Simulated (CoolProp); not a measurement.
The fluid at 298.15 K and 0.341 MPa flows at 20 m/s in a round tube of 4.6 mm bore and 1.5 µm roughness, fully developed (64/Re and Nu = 3.66 if laminar; Colebrook and Gnielinski if turbulent). The same conditions are run with several fluids, on thermodynamics alone (safety and materials aside).

Model: reference Helmholtz-energy equation of state of each fluid (R152A: Outcalt 1996; CF4 (R14): Platzer 1990; ammonia: Gao 2020; R1234yf: Lemmon 2022; propane: Lemmon 2009), in CoolProp. The equations of Platzer and Polt are older, rougher fits.

```
fluid      Reynolds number  Darcy friction factor  pressure drop (Pa/m)  heat-transfer coefficient (W/(m² K))  mass flow (kg/h)
---------  ---------------  ---------------------  --------------------  ------------------------------------  ----------------
R152A                81100                 0.0202                  8650                                   588              11.8
CF4 (R14)            65000                 0.0210                 11200                                   500              14.7
ammonia              22300                    [?]                  2740                                   367              2.91
R1234yf             126000                    [?]                 14000                                   807              20.4
propane                [?]                 0.0206                   [?]                                   635              7.69
```

Q: Some entries are withheld; supply them.

A: 
- ammonia, Darcy friction factor: 0.0259
- R1234yf, Darcy friction factor: 0.0189
- propane, Reynolds number: 72600
- propane, pressure drop (Pa/m): 5760

Transport values come from each fluid's own correlations; those of R152A, CF4 (R14), R1234yf are estimates that may be off by 10 % or more.
